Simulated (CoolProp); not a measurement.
A single-stage vapour-compression cycle with the fluid: evaporating at 262.15 K (dew point), condensing at 304.15 K (bubble point), superheat 8 K, subcooling 2 K, compressor efficiency 0.85, no pressure losses. The same conditions are run with several fluids, on thermodynamics alone (safety and materials aside).

Computed with CoolProp (reference Helmholtz-energy equation of state of each fluid (R1234yf: Lemmon 2022; n-butane: Bücker 2006; R1336mzz(Z): McLinden 2020; vinyl chloride: Thol 2022; R11: Jacobsen 1992; R115: Lemmon 2016)).

Task: Rank R1234yf, n-butane, R1336mzz(Z), vinyl chloride, R11, R115 by cooling COP, highest first.

Result: R11 (4.73), vinyl chloride (4.63), n-butane (4.58), R1336mzz(Z) (4.55), R1234yf (4.27), R115 (4.03)

| fluid | pressure ratio | discharge temperature (K) | refrigerating effect (kJ/kg) | volumetric capacity (kJ/m³) |
|---|---|---|---|---|
| R1234yf | 3.77 | 313.2 | 124 | 1440 |
| n-butane | 4.38 | 315.7 | 313 | 556 |
| R1336mzz(Z) | 6.55 | 310.9 | 143 | 149 |
| vinyl chloride | 4.13 | 348.8 | 299 | 976 |
| R11 | 5.32 | 332.4 | 163 | 248 |
| R115 | 3.44 | 308.8 | 77.3 | 1780 |
